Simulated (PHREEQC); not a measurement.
PHREEQC input (ion-association model, phreeqc.dat):

```
SOLUTION 1
  temp 25
  units mg/L
  pH 3.11
  pe 11.7
  Na 19.3
  K 52.6
  Ca 188
  Mg 5.91
  Cl 68.4 charge
  S(6) 257 as SO4
  B 0.0355
END
```

Output (species under 1e-12 mol/kgw left out):

```
Initial solution 1.

-----------------------------Solution composition------------------------------

	Elements           Molality       Moles

	B                 3.286e-06   3.286e-06
	Ca                4.693e-03   4.693e-03
	Cl                7.680e-03   7.680e-03  Charge balance
	K                 1.346e-03   1.346e-03
	Mg                2.432e-04   2.432e-04
	Na                8.400e-04   8.400e-04
	S(6)              2.677e-03   2.677e-03

----------------------------Description of solution----------------------------

                                       pH  =   3.110
                                       pe  =  11.700
    Specific Conductance (µS/cm,  25°C)  = 1642
                        Density (g/cm³)  =   0.99773
                               Volume (L)  =   1.00308
                        Activity of water  =   1.000
                 Ionic strength (mol/kgw)  =   1.816e-02
                       Mass of water (kg)  =   1.000e+00
                 Total alkalinity (eq/kg)  =  -9.746e-04
                       Temperature (°C)  =  25.00
                  Electrical balance (eq)  =  -4.789e-14
 Percent error, 100*(Cat-|An|)/(Cat+|An|)  =  -0.00
                               Iterations  =   7
                                  Total H  = 1.110134e+02
                                  Total O  = 5.551693e+01

----------------------------Distribution of species----------------------------

                                               Log       Log       Log    mole V
   Species          Molality    Activity  Molality  Activity     Gamma  cm³/mol

   H+              8.693e-04   7.762e-04    -3.061    -3.110    -0.049      0.00
   OH-             1.495e-11   1.304e-11   -10.825   -10.885    -0.060     -3.99
   H2O             5.551e+01   9.997e-01     1.744    -0.000     0.000     18.07
B             3.286e-06
   H3BO3           3.286e-06   3.300e-06    -5.483    -5.482     0.002     39.23
   H2BO3-          2.794e-12   2.446e-12   -11.554   -11.612    -0.058     (0)
Ca            4.693e-03
   Ca+2            4.165e-03   2.498e-03    -2.380    -2.602    -0.222    -17.83
   CaSO4           5.248e-04   5.270e-04    -3.280    -3.278     0.002      7.50
   CaHSO4+         3.072e-06   2.689e-06    -5.513    -5.570    -0.058     (0)
Cl            7.680e-03
   Cl-             7.680e-03   6.706e-03    -2.115    -2.174    -0.059     18.17
K             1.346e-03
   K+              1.335e-03   1.165e-03    -2.875    -2.934    -0.059      9.10
   KSO4-           1.103e-05   9.711e-06    -4.957    -5.013    -0.055     34.20
Mg            2.432e-04
   Mg+2            2.083e-04   1.262e-04    -3.681    -3.899    -0.217    -21.52
   MgSO4           3.496e-05   3.511e-05    -4.456    -4.455     0.002      5.84
Na            8.400e-04
   Na+             8.350e-04   7.328e-04    -3.078    -3.135    -0.057     -1.33
   NaSO4-          4.951e-06   4.358e-06    -5.305    -5.361    -0.055     14.64
S(6)          2.677e-03
   SO4-2           1.996e-03   1.187e-03    -2.700    -2.926    -0.226     14.90
   CaSO4           5.248e-04   5.270e-04    -3.280    -3.278     0.002      7.50
   HSO4-           1.023e-04   8.955e-05    -3.990    -4.048    -0.058     40.37
   MgSO4           3.496e-05   3.511e-05    -4.456    -4.455     0.002      5.84
   KSO4-           1.103e-05   9.711e-06    -4.957    -5.013    -0.055     34.20
   NaSO4-          4.951e-06   4.358e-06    -5.305    -5.361    -0.055     14.64
   CaHSO4+         3.072e-06   2.689e-06    -5.513    -5.570    -0.058     (0)

------------------------------Saturation indices-------------------------------

  Phase               SI** log IAP   log K(298 K,   1 atm)

  Gypsum           -0.95     -5.53   -4.58  CaSO4:2H2O
  H2(g)           -29.67    -32.77   -3.10  H2
  H2O(g)           -1.50     -0.00    1.50  H2O
  Halite           -6.88     -5.31    1.57  NaCl
  O2(g)           -23.95    -26.84   -2.89  O2
  Sylvite          -6.01     -5.11    0.90  KCl

**For a gas, SI = log10(fugacity). Fugacity = pressure * phi / 1 atm.
  For ideal gases, phi = 1.
```

This is a speciation only: nothing precipitates in the calculation. Rows of some solids may be left out of the saturation table.
